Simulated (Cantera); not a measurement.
What does this Cantera script print?

```python
import numpy as np
import cantera as ct

gas_names = """
    C CN CO CO2 C2 CCN CNC C2N2 C2O C3 C3O2 C4 C4N2 C5 N NCO NO NO2 NO3 N2 N2O O O2 O3 Si SiC SiC2 SiN
    SiO SiO2 Si2 Si2C Si2N Si3
""".split()
cond_names = """
    C(gr) Si(cr) Si(L) SiC(b) SiO2(Lqz) SiO2(hqz) SiO2(L) Si2N2O(s) Si3N4(a)
""".split()


def load(file, names, dense=False):
    # The tables refer to 1 bar. Condensed volumes are neglected.
    table = {s.name: s for s in ct.Species.list_from_file(file)}
    out = []
    for n in names:
        d = dict(table[n].input_data)
        d["thermo"] = dict(d["thermo"], **{"reference-pressure": 1e5})
        if dense:
            d["equation-of-state"] = {"model": "constant-volume", "density": "1e6 g/cm^3"}
        out.append(ct.Species.from_dict(d))
    return out


gas = ct.Solution(thermo="ideal-gas", species=load("nasa_gas.yaml", gas_names))
cond = {s.name: ct.Solution(thermo="fixed-stoichiometry", species=[s], name=s.name)
        for s in load("nasa_condensed.yaml", cond_names, dense=True)}
atoms = {
    'SiC': {'Si': 1, 'C': 1},
    'CO2': {'C': 1, 'O': 2},
    'N2': {'N': 2},
}
top_T = {'C(gr)': 4500, 'SiC(b)': 3050, 'Si2N2O(s)': 2100, 'Si3N4(a)': 2400}  # K; cautious upper limits of use, not melting points


def equilibrate(T, P, feed):
    n = {}
    for name, mol in feed.items():
        for a, k in atoms[name].items():
            n[a] = n.get(a, 0.0) + k * mol
    gas.TPX = T, P, n
    mass = sum(n.values()) * gas.mean_molecular_weight
    gas.equilibrate("TP")
    valid = [c for c in cond.values() if c.min_temp <= T <= top_T.get(c.name, c.max_temp)]
    mix = ct.Mixture([(gas, mass / gas.mean_molecular_weight)] + [(c, 0.0) for c in valid])
    mix.T, mix.P = T, P
    mix.equilibrate("TP", solver="vcs", rtol=1e-11, max_steps=5000)
    return mix


results = []
feed = {'SiC': 1, 'CO2': 0.19, 'N2': 1.8}  # mol
P = 34000  # Pa
for T in [1523, 1598, 1673, 1748, 1823, 1898, 1973, 2048]:
    mix = equilibrate(T, P, feed)
    results.append((T, P, feed, dict(zip(mix.species_names, mix.species_moles))))

top = {s: max(r[3][s] / sum(r[3][g] for g in gas_names) for r in results) for s in gas_names}
cols = sorted((s for s in top if top[s] > 0.001), key=lambda s: -top[s])[:5]
seen = [c for c in cond_names if any(r[3].get(c, 0) > 1e-12 for r in results)]
print("log10 of partial pressures in bar; condensed amounts in mol")
print(f"{'T/K':>10s}" + "".join(f"{s[:9]:>10s}" for s in cols + seen))
for T, P, feed, n in results:
    ng = sum(n[g] for g in gas_names)
    print(f"{T:10.4g}" + "".join(f"{np.log10(max(n[s] / ng * P / 1e5, 1e-99)):10.3f}" for s in cols)
          + "".join(f"{n.get(c, 0):10.4g}" for c in seen))
```

Result:

```
log10 of partial pressures in bar; condensed amounts in mol
       T/K        N2        CO       SiO     C(gr)    SiC(b) Si2N2O(s)  Si3N4(a)
      1523    -0.469    -4.035    -7.044      1.19         0    0.3797   0.08023
      1598    -0.469    -3.510    -6.117     1.189         0    0.3789   0.08076
      1673    -0.471    -2.660    -5.087    0.9222    0.2585    0.3707         0
      1748    -0.492    -1.747    -4.069    0.6988    0.4076     0.296         0
      1823    -0.542    -1.283    -3.242         0    0.8745   0.06102         0
      1898    -0.543    -1.290    -2.657         0    0.8778   0.05438         0
      1973    -0.547    -1.315    -2.122         0     0.889   0.03196         0
      2048    -0.552    -1.352    -1.830         0    0.9049         0         0
```

These are equilibrium values from Cantera (NASA tables, ideal gas, pure condensed phases), not measurements of a reactor. Mutual solubility and eutectic melting of coexisting phases are not modelled. The tables' values for SiN are old estimates; treat these amounts as uncertain.
